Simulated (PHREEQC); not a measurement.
Part of a PHREEQC output (ion-association model, wateq4f.dat) (species under 1e-09 mol/kgw left out):

```
Initial solution 1.

-----------------------------Solution composition------------------------------

	Elements           Molality       Moles

	F                 1.046e-01   1.046e-01
	N(-3)             9.600e-03   9.600e-03
	Si                8.000e-06   8.000e-06

----------------------------Description of solution----------------------------

                                       pH  =   2.367      Charge balance
                                       pe  =   4.000
                        Activity of water  =   0.998
                 Ionic strength (mol/kgw)  =   1.438e-02
                       Mass of water (kg)  =   1.000e+00
                 Total alkalinity (eq/kg)  =  -9.500e-02
                       Temperature (°C)  =  25.00
                  Electrical balance (eq)  =  -1.352e-13
 Percent error, 100*(Cat-|An|)/(Cat+|An|)  =  -0.00
                               Iterations  =  17
                                  Total H  = 1.111458e+02
                                  Total O  = 5.550622e+01

----------------------------Distribution of species----------------------------

                                               Log       Log       Log    mole V
   Species          Molality    Activity  Molality  Activity     Gamma  cm³/mol

   H+              4.768e-03   4.298e-03    -2.322    -2.367    -0.045      0.00
   H2O             5.551e+01   9.982e-01     1.744    -0.001     0.000     18.07
F             1.046e-01
   HF              6.514e-02   6.535e-02    -1.186    -1.185     0.001     (0)
   F-              1.148e-02   1.014e-02    -1.940    -1.994    -0.054     (0)
   H2F2            1.109e-02   1.113e-02    -1.955    -1.954     0.001     (0)
   HF2-            2.877e-03   2.542e-03    -2.541    -2.595    -0.054     (0)
   SiF6-2          8.000e-06   4.997e-06    -5.097    -5.301    -0.204     (0)
N(-3)         9.600e-03
   NH4+            9.600e-03   8.509e-03    -2.018    -2.070    -0.052     (0)
   NH3             1.128e-09   1.128e-09    -8.948    -8.948     0.000     (0)
Si            8.000e-06
   SiF6-2          8.000e-06   4.997e-06    -5.097    -5.301    -0.204     (0)

------------------------------Saturation indices-------------------------------

  Phase               SI** log IAP   log K(298 K,   1 atm)

  Chalcedony      -10.50    -14.05   -3.55  SiO2
  Cristobalite    -10.46    -14.05   -3.59  SiO2
  H2(g)           -12.73    -15.88   -3.15  H2
  H2O(g)           -1.51     -0.00    1.51  H2O
  NH3(g)          -10.72     -8.95    1.77  NH3
  O2(g)           -57.72    -60.61   -2.89  O2
  Quartz          -10.07    -14.05   -3.98  SiO2
  Silicagel       -11.03    -14.05   -3.02  SiO2
  SiO2(a)         -11.34    -14.05   -2.71  SiO2

**For a gas, SI = log10(fugacity). Fugacity = pressure * phi / 1 atm.
  For ideal gases, phi = 1.
```

Task: What share of the F does its main species hold, and what mean charge does dissolved F carry?

Result: HF holds 62 % of the F; over all its species the charge per F is -0.14.

No solid was allowed to form. Complexes and solids missing from the database can't appear. wateq4f.dat counts part of the HF as a dimer, H2F2, which phreeqc.dat doesn't know; its constant is uncertain. SiF6-2 is the database's only silicon fluoride. Rows of some solids may be left out of the saturation table. The pe isn't typed and stays at its default of 4, so the indices of metals, sulfur and redox gases mean little.
